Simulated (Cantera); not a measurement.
A closed system holds: 1 mol CHF3, 18 mol H2, equilibrated at 750 K and 21.0 mbar.

Cantera equilibrium calculation (NASA polynomials, part measured and part estimated; ideal gas, pure solids and liquids). Candidate condensed phases: C, C6H6, C7H8, C8H18; 95 gas species. Equilibrium is a limit: real reactors are often held back by kinetics, nucleation or transport.

Base state: H2 0.801, HF 0.156, CH4 0.0430 (mole fractions); condensed: C(graphite).

Q: What changes in the equilibrium state with this change: temperature from 750 K to 1248 K?

A: 
```csv
species,before,after
H2,0.801,0.850
HF,0.156,0.150
CH4,0.0430,0.000169
"C(graphite), mol",0.176,0.997
```
